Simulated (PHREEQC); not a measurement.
Dissolve 0.01 mol/kgw Pb(NO3)2, 0.25 mol/kgw MgSO4, 4.9e-05 mol/kgw H2SO4 and 0.014 mol/kgw NaCl at 93 °C. Closed to the air; pH follows from the charge balance.

Model: ion-association model, phreeqc.dat, run in PHREEQC.

Question: Give the saturation index SI = log(IAP/K) of Anglesite (PbSO4), Pb(OH)2 (Pb(OH)2), Halite (NaCl), before anything precipitates. Which could form?

Answer: Anglesite +2.42; Pb(OH)2 +0.68; Halite -5.74. Supersaturated: Anglesite, Pb(OH)2. (pH 5.04.)

Away from 25 °C the constants follow the database's enthalpies or fits; those with neither stay at their 25 °C values.

A positive SI says that a solid can form, not how fast.
